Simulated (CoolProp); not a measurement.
The fluid at 421.1 K and 0.192 MPa flows at 0.39 m/s in a round tube of 6 mm bore and 1.5 µm roughness, fully developed (64/Re and Nu = 3.66 if laminar; Colebrook and Gnielinski if turbulent). The same conditions are run with several fluids, on thermodynamics alone (safety and materials aside).

The numbers come from the reference Helmholtz-energy equation of state of each fluid (toluene: Lemmon 2006; n-pentane: Thol 2019; n-heptane: Span 2003; CHF3 (R23): Penoncello 2003; ethanol: Schroeder 2014) in CoolProp.

```
fluid       Reynolds number  Darcy friction factor  pressure drop (Pa/m)  heat-transfer coefficient (W/(m² K))  mass flow (kg/h)
----------  ---------------  ---------------------  --------------------  ------------------------------------  ----------------
toluene                1300             (withheld)            (withheld)                                  13.0             0.213
n-pentane              1010                 0.0635                  3.28                            (withheld)             0.162
n-heptane              1670                 0.0383                  2.85                                  15.1             0.233
CHF3 (R23)              442                  0.145            (withheld)                                  12.4             0.153
ethanol                 486                  0.132                  4.33                                  17.5             0.103
```

Problem. What belongs in the gaps?

Solution. 
- toluene, Darcy friction factor: 0.0492
- toluene, pressure drop (Pa/m): 3.34
- n-pentane, heat-transfer coefficient (W/(m² K)): 17.6
- CHF3 (R23), pressure drop (Pa/m): 7.08

Transport values come from each fluid's own correlations; those of n-pentane are estimates that may be off by 10 % or more.
